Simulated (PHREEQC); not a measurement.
Solution (20 °C): 0.0012 mol NaOH and 0.0059 mol NaAsO2 per kg of water. Closed to the air; pH follows from the charge balance.

Model: ion-association model, wateq4f.dat, run in PHREEQC.

**Question.** The ionic strength comes out as 0.00710 mol/kgw. What activity coefficients do OH-, HAsO3-2, H2AsO3-, Na+ get?

**Answer.** OH- 0.91, HAsO3-2 0.70, H2AsO3- 0.92, Na+ 0.92.

Precipitation was switched off in this run.
